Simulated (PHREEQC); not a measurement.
Model water analysis in mmol/kgw, 50 °C, pH 6.34: Na 434; K 42.2; Ca 35.3; Mg 70.5; Cl 650; S(6) 14.8; Alkalinity (meq/kgw) 0.00391; B 0.239; Br 0.305; Ba 0.02; Si 1.5.

Valence states are taken as typed.

Computed with PHREEQC (Pitzer model, pitzer.dat).

Question: The ionic strength comes out as 0.804 mol/kgw. What activity coefficients do Cl-, SO4-2, H3SiO4-, K+, Br- get?

Answer: Cl- 0.62, SO4-2 0.067, H3SiO4- 0.43, K+ 0.65, Br- 0.65. Single-ion values are on the MacInnes scale.

Precipitation was switched off in this run. Examples of supersaturated solids here: Barite. Others may be too. Constants without temperature data keep their 25 °C values here.
